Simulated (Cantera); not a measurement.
Feed: 1 mol SiCl4, a varied amount of C2H2, 230 mol H2, held at 1.00 Torr.

Cantera equilibrium calculation (NASA polynomials, part measured and part estimated; ideal gas, pure solids and liquids). Candidate condensed phases: C, C6H6, C7H8, C8H18, Si, SiC; 109 gas species. Mutual solubility and eutectic melting of coexisting phases are not modelled. The tables' values for SiCl3 are old estimates. Kinetics and transport are ignored.

Stable condensed phases, one row left out:

```
T in K \ n(C2H2) in mol
         0.019 0.026 0.037 0.052 0.072   0.1  0.14   0.2  0.28  0.39  0.55  0.77   1.1
   2623      A     A     A     A     A     A     A     A     A     A     A     A     A
   2523      A     A     A     A     A     A     A     A     A     A     A     A     A
   2423      A     A     A     A     A     A     A     A     A     A     A     A     A
   2323      A     A     A     A     A     A     A     A     A     A     A     A     A
   2223      A     A     A     A     A     A     A     A     A     A     A     B     B
   2123      A     A     A     A     A     A     A     A     A     A     B     B     B
   2023      A     A     A     A     A     A     C     C     C     D     D     D     D
   1923      C     C     C     C     C     C     C     C     C     C     D     D     D
   1823      C     C     C     C     C     C     C     C     C     C     D     D     D
   1723      E     E     E     E     E     E     E     E     E     C     D     D     D
   1623      E     E     E     E     E     E     E     E     E     C     D     D     D
   1423      E     E     E     E     E     E     E     E     E     E     D     D     D
   1323      E     E     E     E     E     E     E     E     E     E     D     D     D
```

A: gas only; B: C; C: SiC; D: C + SiC; E: Si + SiC.

Task: Give the row for 1523 K.

Result: 0.019: Si + SiC; 0.026: Si + SiC; 0.037: Si + SiC; 0.052: Si + SiC; 0.072: Si + SiC; 0.1: Si + SiC; 0.14: Si + SiC; 0.2: Si + SiC; 0.28: Si + SiC; 0.39: Si + SiC; 0.55: C + SiC; 0.77: C + SiC; 1.1: C + SiC.
